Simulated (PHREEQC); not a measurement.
PHREEQC input (ion-association model, phreeqc.dat):

```
SOLUTION 1
  temp 25
  units mol/kgw
  pH 7 charge
  F 0.0606
  N(-3) 0.028
  Si 0.00089
END
```

Output (species under 1e-10 mol/kgw left out):

```
Initial solution 1.

-----------------------------Solution composition------------------------------

	Elements           Molality       Moles

	F                 6.060e-02   6.060e-02
	N(-3)             2.800e-02   2.800e-02
	Si                8.900e-04   8.900e-04

----------------------------Description of solution----------------------------

                                       pH  =   3.083      Charge balance
                                       pe  =   4.000
    Specific Conductance (µS/cm,  25°C)  = 3366
                        Density (g/cm³)  =   0.99786
                               Volume (L)  =   1.00386
                        Activity of water  =   0.999
                 Ionic strength (mol/kgw)  =   2.983e-02
                       Mass of water (kg)  =   1.000e+00
                 Total alkalinity (eq/kg)  =  -3.260e-02
                       Temperature (°C)  =  25.00
                  Electrical balance (eq)  =  -1.698e-11
 Percent error, 100*(Cat-|An|)/(Cat+|An|)  =  -0.00
                               Iterations  =  13
                                  Total H  = 1.111535e+02
                                  Total O  = 5.550622e+01

----------------------------Distribution of species----------------------------

                                               Log       Log       Log    mole V
   Species          Molality    Activity  Molality  Activity     Gamma  cm³/mol

   H+              9.438e-04   8.252e-04    -3.025    -3.083    -0.058      0.00
   H2O             5.551e+01   9.986e-01     1.744    -0.001     0.000     18.07
F             6.060e-02
   HF              2.566e-02   2.584e-02    -1.591    -1.588     0.003     12.50
   F-              2.473e-02   2.088e-02    -1.607    -1.680    -0.073     -1.18
   HF2-            2.435e-03   2.070e-03    -2.613    -2.684    -0.071     22.19
   SiF6-2          8.900e-04   4.730e-04    -3.051    -3.325    -0.275     43.10
N(-3)         2.800e-02
   NH4+            2.800e-02   2.344e-02    -1.553    -1.630    -0.077     18.08
   NH3             1.608e-08   1.619e-08    -7.794    -7.791     0.003     24.42
Si            8.900e-04
   SiF6-2          8.900e-04   4.730e-04    -3.051    -3.325    -0.275     43.10

------------------------------Saturation indices-------------------------------

  Phase               SI** log IAP   log K(298 K,   1 atm)

  Chalcedony       -7.54    -11.09   -3.55  SiO2
  H2(g)           -14.22    -17.32   -3.10  H2
  H2O(g)           -1.50     -0.00    1.50  H2O
  NH3(g)           -9.59     -7.79    1.80  NH3
  O2(g)           -54.86    -57.75   -2.89  O2
  Quartz           -7.11    -11.09   -3.98  SiO2
  SiO2(a)          -8.38    -11.09   -2.71  SiO2

**For a gas, SI = log10(fugacity). Fugacity = pressure * phi / 1 atm.
  For ideal gases, phi = 1.
```

Precipitation was switched off in this run. SiF6-2 is the database's only silicon fluoride. Rows of some solids may be left out of the saturation table. The pe isn't typed and stays at its default of 4, so the indices of metals, sulfur and redox gases mean little. The printed conductance leaves out ions that have no diffusion coefficient in the database.
